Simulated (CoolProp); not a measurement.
A single-stage vapour-compression cycle with the fluid: evaporating at 305.15 K (dew point), condensing at 329.15 K (bubble point), superheat 0 K, subcooling 5 K, compressor efficiency 0.6, no pressure losses. The same conditions are run with several fluids, on thermodynamics alone (safety and materials aside).

Values from CoolProp's reference Helmholtz-energy equation of state of each fluid (isobutane: Bücker 2006; ammonia: Gao 2020; diethyl ether: Thol 2014; R1234ze(E): Thol 2016; acetone: Lemmon 2006; R1234ze(Z): Akasaka 2019).

Task: Rank isobutane, ammonia, diethyl ether, R1234ze(E), acetone, R1234ze(Z) by cooling COP, highest first.

Result: acetone (7.34), diethyl ether (7.18), R1234ze(Z) (7.13), ammonia (6.96), isobutane (6.92), R1234ze(E) (6.76)

```tsv
fluid	pressure ratio	discharge temperature (K)	refrigerating effect (kJ/kg)	volumetric capacity (kJ/m³)
isobutane	1.85	333.1	273	3020
ammonia	1.91	373.0	1040	9990
diethyl ether	2.22	333.4	315	892
R1234ze(E)	1.89	334.8	134	4330
acetone	2.45	354.2	485	472
R1234ze(Z)	2.06	338.4	177	1950
```
